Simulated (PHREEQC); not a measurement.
PHREEQC input (Pitzer model, pitzer.dat):

```
SOLUTION 1
  temp 20
  units mmol/kgw
  pH 7 charge
  Cl 0.074
  Mg 0.053
  C(4) 5e-05
  S(6) 0.016
END
```

Output (species under 1e-12 mol/kgw left out):

```
Initial solution 1.

-----------------------------Solution composition------------------------------

	Elements           Molality       Moles

	C(4)              5.000e-08   5.000e-08
	Cl                7.400e-05   7.400e-05
	Mg                5.300e-05   5.300e-05
	S(6)              1.600e-05   1.600e-05

----------------------------Description of solution----------------------------

                                       pH  =   6.978      Charge balance
                                       pe  =   4.000
    Specific Conductance (µS/cm,  20°C)  = 12
                        Density (g/cm³)  =   0.99821
                               Volume (L)  =   1.00180
                        Activity of water  =   1.000
                 Ionic strength (mol/kgw)  =   1.751e-04
                       Mass of water (kg)  =   1.000e+00
                 Total alkalinity (eq/kg)  =   2.197e-16
                       Total CO2 (mol/kg)  =   5.000e-08
                       Temperature (°C)  =  20.00
                  Electrical balance (eq)  =   9.489e-14
 Percent error, 100*(Cat-|An|)/(Cat+|An|)  =   0.00
                               Iterations  =   5
                         Gamma iterations  =   2
                      Osmotic coefficient  =   0.98743
                         Density of water  =   0.99820
                                  Total H  = 1.110124e+02
                                  Total O  = 5.550628e+01

----------------------------Distribution of species----------------------------

                                                    MacInnes  MacInnes
                                MacInnes       Log       Log       Log    mole V
   Species          Molality    Activity  Molality  Activity     Gamma  cm³/mol

   H+              1.067e-07   1.051e-07    -6.972    -6.978    -0.007      0.00
   OH-             6.615e-08   6.514e-08    -7.179    -7.186    -0.007     -4.35
   H2O             5.551e+01   1.000e+00     1.744    -0.000     0.000     18.05
C(4)          5.000e-08
   HCO3-           4.020e-08   3.959e-08    -7.396    -7.402    -0.007     24.32
   CO2             9.786e-09   9.786e-09    -8.009    -8.009     0.000     34.19
   CO3-2           1.647e-11   1.549e-11   -10.783   -10.810    -0.027     -4.41
Cl            7.400e-05
   Cl-             7.400e-05   7.289e-05    -4.131    -4.137    -0.007     17.89
Mg            5.300e-05
   Mg+2            5.300e-05   4.984e-05    -4.276    -4.302    -0.027    -21.70
   MgOH+           4.797e-10   4.724e-10    -9.319    -9.326    -0.007     (0)
S(6)          1.600e-05
   SO4-2           1.600e-05   1.501e-05    -4.796    -4.824    -0.028     13.54
   HSO4-           1.329e-10   1.309e-10    -9.876    -9.883    -0.007     39.89

------------------------------Saturation indices-------------------------------

  Phase               SI** log IAP   log K(293 K,   1 atm)

  Bischofite      -17.23    -12.58    4.65  MgCl2:6H2O
  Brucite          -7.73    -18.67  -10.94  Mg(OH)2
  CO2(g)           -6.60     -8.01   -1.41  CO2
  Epsomite         -7.24     -9.13   -1.89  MgSO4:7H2O
  H2O(g)           -1.63     -0.00    1.63  H2O
  Hexahydrite      -7.57     -9.13   -1.55  MgSO4:6H2O
  Kieserite        -8.94     -9.13   -0.18  MgSO4:H2O
  Leonhardite      -8.24     -9.13   -0.89  MgSO4:4H2O
  Magnesite        -7.30    -15.11   -7.82  MgCO3
  MgCl2_2H2O      -27.56    -12.58   14.98  MgCl2:2H2O
  MgCl2_4H2O      -19.66    -12.58    7.08  MgCl2:4H2O
  Pentahydrite     -7.84     -9.13   -1.28  MgSO4:5H2O

**For a gas, SI = log10(fugacity). Fugacity = pressure * phi / 1 atm.
  For ideal gases, phi = 1.
```

No solid was allowed to form. Species that the database lacks are ignored. Rows of some solids may be left out of the saturation table. The pe isn't typed and stays at its default of 4, so the indices of metals, sulfur and redox gases mean little.
